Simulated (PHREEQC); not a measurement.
Part of a PHREEQC output (ion-association model, phreeqc.dat) (species under 1e-09 mol/kgw left out):

```
Initial solution 1.

-----------------------------Solution composition------------------------------

	Elements           Molality       Moles

	C(4)              3.160e-02   3.160e-02  Equilibrium with CO2(g)
	Cl                6.600e-03   6.600e-03
	Fe(3)             2.200e-03   2.200e-03
	Mn(2)             5.400e-05   5.400e-05
	N(-3)             1.120e-02   1.120e-02
	S(6)              2.357e-01   2.357e-01

----------------------------Description of solution----------------------------

                                       pH  =   0.697      Charge balance
                                       pe  =   4.000
    Specific Conductance (µS/cm,  25°C)  = 79292
                        Density (g/cm³)  =   1.01177
                               Volume (L)  =   1.01313
                        Activity of water  =   0.991
                 Ionic strength (mol/kgw)  =   3.022e-01
                       Mass of water (kg)  =   1.000e+00
                 Total alkalinity (eq/kg)  =  -4.644e-01
                       Total CO2 (mol/kg)  =   3.160e-02
                       Temperature (°C)  =  25.00
                  Electrical balance (eq)  =   2.142e-13
 Percent error, 100*(Cat-|An|)/(Cat+|An|)  =   0.00
                               Iterations  =  17
                                  Total H  = 1.115172e+02
                                  Total O  = 5.651204e+01

----------------------------Distribution of species----------------------------

                                               Log       Log       Log    mole V
   Species          Molality    Activity  Molality  Activity     Gamma  cm³/mol

   H+              2.567e-01   2.007e-01    -0.591    -0.697    -0.107      0.00
   H2O             5.551e+01   9.908e-01     1.744    -0.004     0.000     18.07
C(4)          3.160e-02
   CO2             3.157e-02   3.384e-02    -1.501    -1.471     0.030     34.43
   (CO2)2          1.961e-05   2.102e-05    -4.708    -4.677     0.030     68.87
   HCO3-           1.030e-07   7.428e-08    -6.987    -7.129    -0.142     25.87
Cl            6.600e-03
   Cl-             6.596e-03   4.519e-03    -2.181    -2.345    -0.164     18.55
   FeCl+2          3.883e-06   9.995e-07    -5.411    -6.000    -0.589     (0)
   MnCl+           2.945e-07   2.098e-07    -6.531    -6.678    -0.147     -2.85
   FeCl2+          2.833e-08   2.018e-08    -7.548    -7.695    -0.147     (0)
Fe(3)         2.200e-03
   FeHSO4+2        1.134e-03   3.279e-04    -2.946    -3.484    -0.539     (0)
   FeSO4+          8.564e-04   6.100e-04    -3.067    -3.215    -0.147     (0)
   Fe(SO4)2-       1.382e-04   1.014e-04    -3.859    -3.994    -0.135     (0)
   Fe+3            6.698e-05   7.324e-06    -4.174    -5.135    -0.961     (0)
   FeCl+2          3.883e-06   9.995e-07    -5.411    -6.000    -0.589     (0)
   FeOH+2          9.066e-07   2.334e-07    -6.043    -6.632    -0.589     (0)
   FeCl2+          2.833e-08   2.018e-08    -7.548    -7.695    -0.147     (0)
Mn(2)         5.400e-05
   Mn+2            3.935e-05   1.139e-05    -4.405    -4.943    -0.538    -17.15
   MnSO4           1.436e-05   1.539e-05    -4.843    -4.813     0.030     22.54
   MnCl+           2.945e-07   2.098e-07    -6.531    -6.678    -0.147     -2.85
N(-3)         1.120e-02
   NH4+            1.032e-02   6.613e-03    -1.986    -2.180    -0.193     18.31
   NH4SO4-         8.824e-04   6.471e-04    -3.054    -3.189    -0.135     38.83
S(6)          2.357e-01
   HSO4-           2.022e-01   1.483e-01    -0.694    -0.829    -0.135     40.74
   SO4-2           3.034e-02   7.596e-03    -1.518    -2.119    -0.601     16.47
   FeHSO4+2        1.134e-03   3.279e-04    -2.946    -3.484    -0.539     (0)
   NH4SO4-         8.824e-04   6.471e-04    -3.054    -3.189    -0.135     38.83
   FeSO4+          8.564e-04   6.100e-04    -3.067    -3.215    -0.147     (0)
   Fe(SO4)2-       1.382e-04   1.014e-04    -3.859    -3.994    -0.135     (0)
   MnSO4           1.436e-05   1.539e-05    -4.843    -4.813     0.030     22.54

------------------------------Saturation indices-------------------------------

  Phase               SI** log IAP   log K(298 K,   1 atm)

  CO2(g)           -0.00     -1.47   -1.47  CO2	 Pressure   1.0 atm, phi 0.994
  Fe(OH)3(a)       -7.95     -3.06    4.89  Fe(OH)3
  Goethite         -2.05     -3.05   -1.00  FeOOH
  H2(g)            -9.44    -12.54   -3.10  H2
  H2O(g)           -1.51     -0.00    1.50  H2O
  Hausmannite     -62.30     -1.27   61.03  Mn3O4
  Hematite         -2.09     -6.10   -4.01  Fe2O3
  Manganite       -24.20      1.14   25.34  MnOOH
  NH3(g)          -12.52    -10.73    1.80  NH3
  O2(g)           -64.41    -67.30   -2.89  O2
  Pyrochroite     -18.76     -3.56   15.20  Mn(OH)2
  Pyrolusite      -35.55      5.83   41.38  MnO2:H2O
  Rhodochrosite   -10.57    -21.70  -11.13  MnCO3

**For a gas, SI = log10(fugacity). Fugacity = pressure * phi / 1 atm.
  For ideal gases, phi = 1.
```

Problem. What share of the Mn does its main species hold, and what mean charge does dissolved Mn carry?

Solution. Mn+2 holds 73 % of the Mn; over all its species the charge per Mn is 1.46.

Precipitation was switched off in this run. Carbamate, which ammonia and carbonate form, is missing from the database. Rows of some solids may be left out of the saturation table. The pe isn't typed and stays at its default of 4, so the indices of metals, sulfur and redox gases mean little.
